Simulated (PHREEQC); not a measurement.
Part of a PHREEQC output (ion-association model, wateq4f.dat) (species under 1e-09 mol/kgw left out):

```
Initial solution 1.

-----------------------------Solution composition------------------------------

	Elements           Molality       Moles

	Fe(3)             3.800e-03   3.800e-03
	Ni                5.800e-03   5.800e-03
	S(6)              1.620e-02   1.620e-02

----------------------------Description of solution----------------------------

                                       pH  =   2.255      Charge balance
                                       pe  =   4.000
                        Activity of water  =   1.000
                 Ionic strength (mol/kgw)  =   3.114e-02
                       Mass of water (kg)  =   1.000e+00
                 Total alkalinity (eq/kg)  =  -1.700e-02
                       Temperature (°C)  =  35.00
                  Electrical balance (eq)  =   5.075e-12
 Percent error, 100*(Cat-|An|)/(Cat+|An|)  =   0.00
                               Iterations  =  21
                                  Total H  = 1.110223e+02
                                  Total O  = 5.557123e+01

----------------------------Distribution of species----------------------------

                                               Log       Log       Log    mole V
   Species          Molality    Activity  Molality  Activity     Gamma  cm³/mol

   H+              6.379e-03   5.555e-03    -2.195    -2.255    -0.060      0.00
   H2O             5.551e+01   9.995e-01     1.744    -0.000     0.000     18.12
Fe(3)         3.800e-03
   FeSO4+          3.070e-03   2.607e-03    -2.513    -2.584    -0.071     (0)
   Fe(SO4)2-       2.767e-04   2.339e-04    -3.558    -3.631    -0.073     (0)
   FeOH+2          1.919e-04   9.985e-05    -3.717    -4.001    -0.284     (0)
   Fe+3            1.690e-04   4.862e-05    -3.772    -4.313    -0.541     (0)
   FeHSO4+2        7.694e-05   3.927e-05    -4.114    -4.406    -0.292     (0)
   Fe(OH)2+        1.008e-05   8.587e-06    -4.996    -5.066    -0.070     (0)
   Fe2(OH)2+4      2.651e-06   1.799e-07    -5.577    -6.745    -1.168     (0)
   Fe3(OH)4+5      8.846e-09   1.322e-10    -8.053    -9.879    -1.826     (0)
Ni            5.800e-03
   Ni+2            4.073e-03   2.079e-03    -2.390    -2.682    -0.292     (0)
   NiSO4           1.727e-03   1.739e-03    -2.763    -2.760     0.003     (0)
   Ni(SO4)2-2      6.647e-07   3.392e-07    -6.177    -6.469    -0.292     (0)
S(6)          1.620e-02
   SO4-2           7.611e-03   3.948e-03    -2.119    -2.404    -0.285     (0)
   HSO4-           3.161e-03   2.675e-03    -2.500    -2.573    -0.073     (0)
   FeSO4+          3.070e-03   2.607e-03    -2.513    -2.584    -0.071     (0)
   NiSO4           1.727e-03   1.739e-03    -2.763    -2.760     0.003     (0)
   Fe(SO4)2-       2.767e-04   2.339e-04    -3.558    -3.631    -0.073     (0)
   FeHSO4+2        7.694e-05   3.927e-05    -4.114    -4.406    -0.292     (0)
   Ni(SO4)2-2      6.647e-07   3.392e-07    -6.177    -6.469    -0.292     (0)

------------------------------Saturation indices-------------------------------

  Phase               SI** log IAP   log K(308 K,   1 atm)

  Bunsenite       -10.05      1.83   11.88  NiO
  Fe(OH)3(a)       -2.44      2.45    4.89  Fe(OH)3
  Goethite          3.80      2.45   -1.34  FeOOH
  H2(g)           -12.51    -15.70   -3.19  H2
  H2O(g)           -1.26     -0.00    1.26  H2O
  Hematite          9.65      4.91   -4.74  Fe2O3
  JarositeH         0.23     -6.47   -6.70  (H3O)Fe3(SO4)2(OH)6
  Maghemite        -1.48      4.91    6.39  Fe2O3
  Morenosite       -2.80     -5.09   -2.29  NiSO4:7H2O
  Ni(OH)2          -9.70      1.83   11.52  Ni(OH)2
  Ni4(OH)6SO4     -31.60      0.40   32.00  Ni4(OH)6SO4
  O2(g)           -54.90    -57.85   -2.96  O2
  Retgersite       -3.07     -5.09   -2.01  NiSO4:6H2O

**For a gas, SI = log10(fugacity). Fugacity = pressure * phi / 1 atm.
  For ideal gases, phi = 1.
```

**Question.** What share of the Ni does its main species hold, and what mean charge does dissolved Ni carry?

**Answer.** Ni+2 holds 70 % of the Ni; over all its species the charge per Ni is 1.40.

No solid was allowed to form. Saturation is exceeded, for instance for Hematite (slow to form), Goethite (slow to form); the values hold only as long as no solid forms. Rows of some solids may be left out of the saturation table. The pe isn't typed and stays at its default of 4, so the indices of metals, sulfur and redox gases mean little. Solids whose constants lack an enthalpy keep their 25 °C log K in the table.
